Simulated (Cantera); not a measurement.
**Stirred combustor or abatement burner**

A perfectly stirred reactor is fed with C₂H₄ : O₂ : N₂ = 1 : 3.26 : 8.6 (molar parts), equivalence ratio 0.92, at 5.00 bar; it is adiabatic with a 775 K inlet, and is followed from long to short residence time, starting on the burning branch (τ in s: 0.027, 0.015, 0.0088, 0.005, 0.0029, 0.0016, 0.00093, 0.00053, 0.0003, 0.00017, 9.9e-05, 5.6e-05).

Computed with Cantera and GRI-Mech 3.0 (53 species, 325 reactions). GRI-Mech 3.0 was tuned for natural gas; its chemistry of ethylene as a main component is partial and can be far from experiment.

| τ (s) | T (K) | x C₂H₄ | x O₂ | x N₂O | x HCN | x HO₂ | x C₂H₆ | x H₂O |
|---|---|---|---|---|---|---|---|---|
| 0.027 | 2799 | 1.67e-7 | 0.0321 | 1.47e-6 | 6.24e-8 | 1.21e-5 | <1e-12 | 0.133 |
| 0.015 | 2799 | 3.00e-7 | 0.0322 | 1.47e-6 | 1.09e-7 | 1.21e-5 | <1e-12 | 0.133 |
| 0.0088 | 2798 | 5.09e-7 | 0.0324 | 1.47e-6 | 1.80e-7 | 1.22e-5 | <1e-12 | 0.133 |
| 0.0050 | 2798 | 8.91e-7 | 0.0327 | 1.47e-6 | 3.01e-7 | 1.22e-5 | <1e-12 | 0.133 |
| 0.0029 | 2796 | 1.52e-6 | 0.0331 | 1.46e-6 | 4.80e-7 | 1.24e-5 | <1e-12 | 0.133 |
| 0.0016 | 2794 | 2.72e-6 | 0.0338 | 1.45e-6 | 7.60e-7 | 1.25e-5 | 1.30e-12 | 0.133 |
| 0.00093 | 2789 | 4.59e-6 | 0.0347 | 1.43e-6 | 1.09e-6 | 1.27e-5 | 2.28e-12 | 0.132 |
| 0.00053 | 2780 | 7.84e-6 | 0.0360 | 1.38e-6 | 1.46e-6 | 1.30e-5 | 4.16e-12 | 0.132 |
| 0.00030 | 2764 | 1.33e-5 | 0.0376 | 1.29e-6 | 1.79e-6 | 1.32e-5 | 7.91e-12 | 0.131 |
| 0.00017 | 2735 | 2.24e-5 | 0.0396 | 1.17e-6 | 1.99e-6 | 1.35e-5 | 1.57e-11 | 0.129 |
| 9.9e-5 | 2695 | 3.62e-5 | 0.0418 | 1.04e-6 | 2.06e-6 | 1.39e-5 | 3.19e-11 | 0.127 |
| 5.6e-5 | 2637 | 5.94e-5 | 0.0445 | 9.04e-7 | 2.05e-6 | 1.51e-5 | 7.11e-11 | 0.125 |
x: mole fraction; the columns are a selection and need not sum to one.
